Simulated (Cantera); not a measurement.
# Ignition delay

Mixture: 4.54 % C₂H₄, 20.0 % O₂, 75.4 % N₂, at 30.6 atm, adiabatic and at constant volume. Ignition delay is the time to a rise of 400 K.

Computed with Cantera and GRI-Mech 3.0 (53 species, 325 reactions). GRI-Mech 3.0 was tuned for natural gas; its chemistry of ethylene as a main component is partial and can be far from experiment. The pressure lies above the range GRI-Mech 3.0 was tuned for (to about 10 atm).

```json
[
 {"T0 (K)": "1200", "delay (ms)": "1.07"},
 {"T0 (K)": "1300", "delay (ms)": "0.150"},
 {"T0 (K)": "1400", "delay (ms)": "0.0247"},
 {"T0 (K)": "1500", "delay (ms)": "0.00528"},
 {"T0 (K)": "1600", "delay (ms)": "0.00186"},
 {"T0 (K)": "1700", "delay (ms)": "0.000984"},
 {"T0 (K)": "1800", "delay (ms)": "0.000626"},
 {"T0 (K)": "1900", "delay (ms)": "0.000440"},
 {"T0 (K)": "2000", "delay (ms)": "0.000327"}
]
```

- apparent activation energy between 1800 and 2000 K = 97 kJ/mol
